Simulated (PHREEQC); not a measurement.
Part of a PHREEQC output (ion-association model, phreeqc.dat) (species under 1e-09 mol/kgw left out):

```
Initial solution 1.

-----------------------------Solution composition------------------------------

	Elements           Molality       Moles

	Cl                6.990e-04   6.990e-04
	Cu(2)             8.700e-02   8.700e-02
	Fe(3)             2.200e-04   2.200e-04
	N(5)              1.740e-01   1.740e-01

----------------------------Description of solution----------------------------

                                       pH  =   3.619      Charge balance
                                       pe  =   4.000
    Specific Conductance (µS/cm,  20°C)  = 13637
                        Density (g/cm³)  =   1.01160
                               Volume (L)  =   1.00470
                        Activity of water  =   0.996
                 Ionic strength (mol/kgw)  =   2.618e-01
                       Mass of water (kg)  =   1.000e+00
                 Total alkalinity (eq/kg)  =  -4.790e-04
                       Temperature (°C)  =  20.00
                  Electrical balance (eq)  =   7.656e-15
 Percent error, 100*(Cat-|An|)/(Cat+|An|)  =   0.00
                               Iterations  =   9
                                  Total H  = 1.110130e+02
                                  Total O  = 5.602848e+01

----------------------------Distribution of species----------------------------

                                               Log       Log       Log    mole V
   Species          Molality    Activity  Molality  Activity     Gamma  cm³/mol

   H+              3.046e-04   2.402e-04    -3.516    -3.619    -0.103      0.00
   H2O             5.551e+01   9.955e-01     1.744    -0.002     0.000     18.05
Cl            6.990e-04
   Cl-             6.622e-04   4.619e-04    -3.179    -3.335    -0.156     18.33
   CuCl+           3.670e-05   2.569e-05    -4.435    -4.590    -0.155      2.60
   FeCl+2          7.977e-08   2.181e-08    -7.098    -7.661    -0.563     (0)
   CuCl2           5.679e-09   6.031e-09    -8.246    -8.220     0.026     24.79
Cu(2)         8.700e-02
   Cu+2            8.696e-02   2.650e-02    -1.061    -1.577    -0.516    -25.67
   CuCl+           3.670e-05   2.569e-05    -4.435    -4.590    -0.155      2.60
   CuOH+           1.569e-06   1.098e-06    -5.804    -5.959    -0.155     (0)
   Cu2(OH)2+2      1.069e-06   3.186e-07    -5.971    -6.497    -0.526     (0)
   Cu(OH)2         8.952e-09   9.508e-09    -8.048    -8.022     0.026     (0)
   CuCl2           5.679e-09   6.031e-09    -8.246    -8.220     0.026     24.79
Fe(3)         2.200e-04
   FeOH+2          1.332e-04   3.644e-05    -3.875    -4.438    -0.563     (0)
   Fe(OH)2+        5.637e-05   4.123e-05    -4.249    -4.385    -0.136     (0)
   Fe+3            1.558e-05   1.837e-06    -4.808    -5.736    -0.928     (0)
   Fe2(OH)2+4      5.596e-06   4.409e-08    -5.252    -7.356    -2.103     (0)
   Fe3(OH)4+5      1.175e-06   6.072e-10    -5.930    -9.217    -3.287     (0)
   FeCl+2          7.977e-08   2.181e-08    -7.098    -7.661    -0.563     (0)
   Fe(OH)3         1.660e-08   1.763e-08    -7.780    -7.754     0.026     (0)
N(5)          1.740e-01
   NO3-            1.740e-01   1.170e-01    -0.759    -0.932    -0.172     29.45

------------------------------Saturation indices-------------------------------

  Phase               SI** log IAP   log K(293 K,   1 atm)

  Fe(OH)3(a)        0.23      5.12    4.89  Fe(OH)3
  Goethite          5.94      5.12   -0.82  FeOOH
  H2(g)           -15.28    -18.37   -3.09  H2
  H2O(g)           -1.64     -0.00    1.63  H2O
  Hematite         13.86     10.24   -3.62  Fe2O3
  O2(g)           -54.44    -57.29   -2.85  O2

**For a gas, SI = log10(fugacity). Fugacity = pressure * phi / 1 atm.
  For ideal gases, phi = 1.
```

What share of the Cl does its main species hold, and what mean charge does dissolved Cl carry?

Cl- holds 95 % of the Cl; over all its species the charge per Cl is -0.89.

Precipitation was switched off in this run. Examples of supersaturated solids here: Fe(OH)3(a), Hematite (slow to form). Others may be too. Rows of some solids may be left out of the saturation table. The pe isn't typed and stays at its default of 4, so the indices of metals, sulfur and redox gases mean little.
